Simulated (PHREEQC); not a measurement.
Predominance of As at 40 °C: total As 7e-06 mol/kgw, F 0.0028, C(4) 0.09, in an inert sodium salt; pH is set by adding NaOH or an inert acid, and the ionic strength runs from 0.27 to 0.79 mol/kgw over the map. No CO2 enters from the air. The second axis is pe, inside the stability field of water, with full redox equilibrium; C(-4) is shut off. The run lets Arsenolite, As_native precipitate or redissolve, and no other solid.  Each point names the form that holds most of the As.

All values are PHREEQC results (ion-association model, wateq4f.dat), not measurements.

Problem. At pe = -4, how does the predominant form change with pH (grid from 5 to 13, step 1)?

Solution. As_native (solid) at pH 5 to 6; H3AsO3 (aq) at pH 7 to 8; HAsO4-2 at pH 9 to 10; AsO4-3 at pH 11 to 13.

Problem. At pe = -2.5, how does the predominant form change with pH (grid from 3 to 13, step 1)?

Solution. As_native (solid) at pH 3 to 4; H3AsO3 (aq) at pH 5 to 8; HAsO4-2 at pH 9 to 10; AsO4-3 at pH 11 to 13.

Phases and species missing from the database can't appear, and slow reactions may keep a real system off this map. Constants without temperature data keep their 25 °C values here.
